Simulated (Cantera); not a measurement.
A perfectly stirred reactor is fed with C₂H₄ : O₂ : N₂ = 1 : 5.08 : 19.1 (molar parts), at 1.01 bar; it is adiabatic with a 525 K inlet, and is followed from long to short residence time, starting on the burning branch (τ in s: 0.33, 0.1, 0.031, 0.0096, 0.003, 0.00091, 0.00028, 8.5e-05, 2.6e-05, 8e-06).

Cantera simulation using GRI-Mech 3.0 (53 species, 325 reactions); the numbers are that mechanism's predictions, not measurements. GRI-Mech 3.0 was tuned for natural gas; its chemistry of ethylene as a main component is partial and can be far from experiment.

x: mole fraction; the columns are a selection and need not sum to one.

```
τ (s)    T (K)    x C₂H₄    x O₂    x CH₂    x NO₂     x CH₂CO   x H₂O
-------  -----  --------  ------  -------  -------  ----------  ------
0.33      1961   1.23e-6  0.0822  5.96e-9  3.56e-7  (withheld)  0.0785
0.10      1955   2.95e-6  0.0823  1.83e-8  1.90e-7  (withheld)  0.0782
0.031     1943   6.16e-6  0.0824  5.26e-8  1.08e-7  (withheld)  0.0776
0.0096    1920   1.22e-5  0.0827  1.45e-7  5.52e-8  (withheld)  0.0766
0.0030    1879   2.44e-5  0.0834  3.82e-7  2.65e-8  (withheld)  0.0751
0.00091   1813   5.34e-5  0.0850  9.91e-7  1.38e-8  (withheld)  0.0729
0.00028   1717  0.000139  0.0886  2.53e-6  7.68e-9  (withheld)  0.0702
8.5e-5    1574  0.000595  0.0991  7.63e-6  3.02e-9  (withheld)  0.0672
2.6e-5     525    0.0397   0.202   <1e-12   <1e-12      <1e-12  <1e-12
8.0e-6     525    0.0397   0.202   <1e-12   <1e-12      <1e-12  <1e-12
```

Complete the blanks.


- 0.33, x CH₂CO: 5.28e-7
- 0.10, x CH₂CO: 1.45e-6
- 0.031, x CH₂CO: 3.57e-6
- 0.0096, x CH₂CO: 8.10e-6
- 0.0030, x CH₂CO: 1.71e-5
- 0.00091, x CH₂CO: 3.54e-5
- 0.00028, x CH₂CO: 7.61e-5
- 8.5e-5, x CH₂CO: 0.000229
